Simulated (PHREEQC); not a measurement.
PHREEQC input (ion-association model, phreeqc.dat):

```
SOLUTION 1
  temp 20
  units mmol/kgw
  pH 7 charge
  Cl 11.7
  Zn 1.9
  K 7.9
  S(6) 0.9
  Fe(2) 0.9
END
```

Output (species under 1e-10 mol/kgw left out):

```
Initial solution 1.

-----------------------------Solution composition------------------------------

	Elements           Molality       Moles

	Cl                1.170e-02   1.170e-02
	Fe(2)             9.000e-04   9.000e-04
	K                 7.900e-03   7.900e-03
	S(6)              9.000e-04   9.000e-04
	Zn                1.900e-03   1.900e-03

----------------------------Description of solution----------------------------

                                       pH  =   5.954      Charge balance
                                       pe  =   4.000
    Specific Conductance (µS/cm,  20°C)  = 1495
                        Density (g/cm³)  =   0.99895
                               Volume (L)  =   1.00203
                        Activity of water  =   1.000
                 Ionic strength (mol/kgw)  =   1.650e-02
                       Mass of water (kg)  =   1.000e+00
                 Total alkalinity (eq/kg)  =   1.009e-14
                       Temperature (°C)  =  20.00
                  Electrical balance (eq)  =   2.187e-13
 Percent error, 100*(Cat-|An|)/(Cat+|An|)  =   0.00
                               Iterations  =   5
                                  Total H  = 1.110124e+02
                                  Total O  = 5.550982e+01

----------------------------Distribution of species----------------------------

                                               Log       Log       Log    mole V
   Species          Molality    Activity  Molality  Activity     Gamma  cm³/mol

   H+              1.240e-06   1.113e-06    -5.906    -5.954    -0.047      0.00
   OH-             7.006e-09   6.149e-09    -8.155    -8.211    -0.057     -4.22
   H2O             5.551e+01   9.996e-01     1.744    -0.000     0.000     18.05
Cl            1.170e-02
   Cl-             1.166e-02   1.025e-02    -1.933    -1.989    -0.056     17.99
   ZnCl+           2.696e-05   2.372e-05    -4.569    -4.625    -0.056    -19.17
   FeCl+           8.502e-06   7.489e-06    -5.070    -5.126    -0.055     (0)
   ZnOHCl          3.268e-07   3.280e-07    -6.486    -6.484     0.002     (0)
   ZnCl2           2.485e-07   2.494e-07    -6.605    -6.603     0.002    112.53
   ZnCl3-          3.163e-09   2.783e-09    -8.500    -8.556    -0.056     16.43
Fe(2)         9.000e-04
   Fe+2            8.534e-04   5.293e-04    -3.069    -3.276    -0.207    -22.19
   FeSO4           3.802e-05   3.817e-05    -4.420    -4.418     0.002     24.60
   FeCl+           8.502e-06   7.489e-06    -5.070    -5.126    -0.055     (0)
   FeOH+           1.163e-07   1.028e-07    -6.934    -6.988    -0.054     (0)
   FeHSO4+         3.126e-10   2.753e-10    -9.505    -9.560    -0.055     (0)
K             7.900e-03
   K+              7.878e-03   6.919e-03    -2.104    -2.160    -0.056      8.92
   KSO4-           2.237e-05   1.980e-05    -4.650    -4.703    -0.053     34.05
S(6)          9.000e-04
   SO4-2           7.307e-04   4.451e-04    -3.136    -3.352    -0.215     14.15
   ZnSO4           1.075e-04   1.079e-04    -3.969    -3.967     0.002     22.58
   FeSO4           3.802e-05   3.817e-05    -4.420    -4.418     0.002     24.60
   KSO4-           2.237e-05   1.980e-05    -4.650    -4.703    -0.053     34.05
   Zn(SO4)2-2      6.742e-07   4.060e-07    -6.171    -6.391    -0.220    -17.18
   HSO4-           4.912e-08   4.327e-08    -7.309    -7.364    -0.055     39.99
   FeHSO4+         3.126e-10   2.753e-10    -9.505    -9.560    -0.055     (0)
Zn            1.900e-03
   Zn+2            1.763e-03   1.076e-03    -2.754    -2.968    -0.215    -24.74
   ZnSO4           1.075e-04   1.079e-04    -3.969    -3.967     0.002     22.58
   ZnCl+           2.696e-05   2.372e-05    -4.569    -4.625    -0.056    -19.17
   ZnOH+           8.178e-07   7.204e-07    -6.087    -6.142    -0.055     (0)
   Zn(SO4)2-2      6.742e-07   4.060e-07    -6.171    -6.391    -0.220    -17.18
   ZnOHCl          3.268e-07   3.280e-07    -6.486    -6.484     0.002     (0)
   ZnCl2           2.485e-07   2.494e-07    -6.605    -6.603     0.002    112.53
   Zn(OH)2         1.089e-08   1.093e-08    -7.963    -7.961     0.002     (0)
   ZnCl3-          3.163e-09   2.783e-09    -8.500    -8.556    -0.056     16.43

------------------------------Saturation indices-------------------------------

  Phase               SI** log IAP   log K(293 K,   1 atm)

  H2(g)           -19.95    -23.04   -3.09  H2
  H2O(g)           -1.63     -0.00    1.63  H2O
  Melanterite      -4.36     -6.63   -2.27  FeSO4:7H2O
  O2(g)           -45.10    -47.95   -2.85  O2
  Sylvite          -5.02     -4.15    0.87  KCl
  Zn(OH)2(e)       -2.56      8.94   11.50  Zn(OH)2

**For a gas, SI = log10(fugacity). Fugacity = pressure * phi / 1 atm.
  For ideal gases, phi = 1.
```

No solid was allowed to form. Complexes and solids missing from the database can't appear. Rows of some solids may be left out of the saturation table. The pe isn't typed and stays at its default of 4, so the indices of metals, sulfur and redox gases mean little.
